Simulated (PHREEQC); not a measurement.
PHREEQC input (Pitzer model, pitzer.dat):

```
SOLUTION 1
  temp 70
  units mol/kgw
  pH 7 charge
  Na 0.1
END
```

Output (species under 1e-08 mol/kgw left out):

```
Initial solution 1.

-----------------------------Solution composition------------------------------

	Elements           Molality       Moles

	Na                1.000e-01   1.000e-01

----------------------------Description of solution----------------------------

                                       pH  =  11.674      Charge balance
                                       pe  =   4.000
    Specific Conductance (µS/cm,  70°C)  = 44857
                        Density (g/cm³)  =   0.98200
                               Volume (L)  =   1.02240
                        Activity of water  =   0.997
                 Ionic strength (mol/kgw)  =   1.000e-01
                       Mass of water (kg)  =   1.000e+00
                 Total alkalinity (eq/kg)  =   1.000e-01
                       Temperature (°C)  =  70.00
                  Electrical balance (eq)  =  -1.371e-10
 Percent error, 100*(Cat-|An|)/(Cat+|An|)  =  -0.00
                               Iterations  =  10
                         Gamma iterations  =   3
                      Osmotic coefficient  =   0.92732
                         Density of water  =   0.97776
                                  Total H  = 1.111124e+02
                                  Total O  = 5.560622e+01

----------------------------Distribution of species----------------------------

                                                    MacInnes  MacInnes
                                MacInnes       Log       Log       Log    mole V
   Species          Molality    Activity  Molality  Activity     Gamma  cm³/mol

   OH-             1.000e-01   7.598e-02    -1.000    -1.119    -0.119     -3.72
   H2O             5.551e+01   9.967e-01     1.744    -0.001     0.000     18.43
Na            1.000e-01
   Na+             1.000e-01   7.618e-02    -1.000    -1.118    -0.118      0.28

------------------------------Saturation indices-------------------------------

  Phase               SI** log IAP   log K(343 K,   1 atm)

  H2O(g)           -0.52     -0.00    0.51  H2O

**For a gas, SI = log10(fugacity). Fugacity = pressure * phi / 1 atm.
  For ideal gases, phi = 1.
```

Precipitation was switched off in this run. Species that the database lacks are ignored. Away from 25 °C the constants follow the database's enthalpies or fits; those with neither stay at their 25 °C values. Rows of some solids may be left out of the saturation table. The pe isn't typed and stays at its default of 4, so the indices of metals, sulfur and redox gases mean little. Solids whose constants lack an enthalpy keep their 25 °C log K in the table.
